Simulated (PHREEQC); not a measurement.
PHREEQC input (ion-association model, phreeqc.dat):

```
SOLUTION 1
  temp 25
  units mol/kgw
  pH 7 charge
  Cl 0.00267
  N(-3) 0.0021
  K 0.22
  Na 0.00057
END
```

Output (species under 1e-08 mol/kgw left out):

```
Initial solution 1.

-----------------------------Solution composition------------------------------

	Elements           Molality       Moles

	Cl                2.670e-03   2.670e-03
	K                 2.200e-01   2.200e-01
	N(-3)             2.100e-03   2.100e-03
	Na                5.700e-04   5.700e-04

----------------------------Description of solution----------------------------

                                       pH  =  13.181      Charge balance
                                       pe  =   4.000
    Specific Conductance (µS/cm,  25°C)  = 46526
                        Density (g/cm³)  =   1.00804
                               Volume (L)  =   1.00437
                        Activity of water  =   0.992
                 Ionic strength (mol/kgw)  =   2.206e-01
                       Mass of water (kg)  =   1.000e+00
                 Total alkalinity (eq/kg)  =   2.200e-01
                       Temperature (°C)  =  25.00
                  Electrical balance (eq)  =  -2.136e-10
 Percent error, 100*(Cat-|An|)/(Cat+|An|)  =  -0.00
                               Iterations  =  10
                                  Total H  = 1.112366e+02
                                  Total O  = 5.572412e+01

----------------------------Distribution of species----------------------------

                                               Log       Log       Log    mole V
   Species          Molality    Activity  Molality  Activity     Gamma  cm³/mol

   OH-             2.179e-01   1.523e-01    -0.662    -0.817    -0.156     -3.45
   H2O             5.551e+01   9.925e-01     1.744    -0.003     0.000     18.07
Cl            2.670e-03
   Cl-             2.670e-03   1.891e-03    -2.573    -2.723    -0.150     18.48
K             2.200e-01
   K+              2.200e-01   1.549e-01    -0.658    -0.810    -0.152      9.36
N(-3)         2.100e-03
   NH3             2.100e-03   2.209e-03    -2.678    -2.656     0.022     24.42
   NH4+            3.807e-07   2.557e-07    -6.419    -6.592    -0.173     18.26
Na            5.700e-04
   Na+             5.700e-04   4.236e-04    -3.244    -3.373    -0.129     -0.91

------------------------------Saturation indices-------------------------------

  Phase               SI** log IAP   log K(298 K,   1 atm)

  H2(g)           -34.41    -37.51   -3.10  H2
  H2O(g)           -1.51     -0.00    1.50  H2O
  Halite           -7.67     -6.10    1.57  NaCl
  NH3(g)           -4.45     -2.66    1.80  NH3
  O2(g)           -14.47    -17.36   -2.89  O2
  Sylvite          -4.43     -3.53    0.90  KCl

**For a gas, SI = log10(fugacity). Fugacity = pressure * phi / 1 atm.
  For ideal gases, phi = 1.
```

Precipitation was switched off in this run. Rows of some solids may be left out of the saturation table. The pe isn't typed and stays at its default of 4, so the indices of metals, sulfur and redox gases mean little.
